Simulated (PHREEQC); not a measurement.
Consider water at 75 °C with 0.0073 mol Al2(SO4)3, 0.0017 mol CuCl2, 0.0022 mol H2SO4 and 0.0013 mol NaCl per kg of water. Closed to the air; pH follows from the charge balance.

Model: ion-association model, phreeqc.dat, run in PHREEQC.

Task: Give the saturation index SI = log(IAP/K) of Gibbsite (Al(OH)3), Al(OH)3(a) (Al(OH)3), before anything precipitates. Which could form?

Result: Gibbsite -0.75; Al(OH)3(a) -3.05. All of them are undersaturated. (pH 2.76.)

At this temperature some constants are extrapolated from 25 °C, and those without enthalpy data are left unchanged.
